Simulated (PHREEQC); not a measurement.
**Brine**

Make-up at 75 °C: 0.28 mol Na2SO4, 0.23 mol BaCl2 and 7.7e-05 mol LiCl per kg of water. Closed to the air; pH follows from the charge balance.

The numbers come from PHREEQC with the ion-association model with the Debye-Hückel limiting law, phreeqc.dat.

No solid was allowed to form.

Question: Estimate the activity of water.

Answer: activity of water 0.974.

Examples of supersaturated solids here: Barite. Others may be too. Caution: at this ionic strength the ion-association model is outside its range; a Pitzer model would be the better tool where its parameters exist. Complexes and solids missing from the database can't appear. At this temperature some constants are extrapolated from 25 °C, and those without enthalpy data are left unchanged.
